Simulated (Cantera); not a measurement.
Standard-state values (1 bar) from the NASA 1993 polynomials, evaluated with Cantera. Values are per mole of reaction as written; species without (g) are pure solids or liquids, kept so even where they would boil at 1 bar. NbO: taken at fixed stoichiometry.

3 NO2(g) + 4 NbO → 2 Nb2O5 + 3 N(g), with ΔH° = -804.9 kJ and ΔS° = -169.7 J/K at 300 K.

Question: How far is the shortcut ΔG° ≈ ΔH°(300 K) − T·ΔS°(300 K) from the full temperature-dependent value at 1200, 1250, 1300, 1350, 1400, 1450 K?

Answer: 
| T (K) | shortcut (kJ) | full (kJ) | difference (kJ) | difference in log10 K |
|---|---|---|---|---|
| 1200 | -601.3 | -642.6 | 41.3 | -1.80 |
| 1250 | -592.8 | -637.8 | 45.0 | -1.88 |
| 1300 | -584.3 | -633.1 | 48.8 | -1.96 |
| 1350 | -575.8 | -628.5 | 52.7 | -2.04 |
| 1400 | -567.3 | -624.0 | 56.6 | -2.11 |
| 1450 | -558.9 | -619.5 | 60.6 | -2.18 |
The shortcut ignores the heat-capacity change of the reaction.
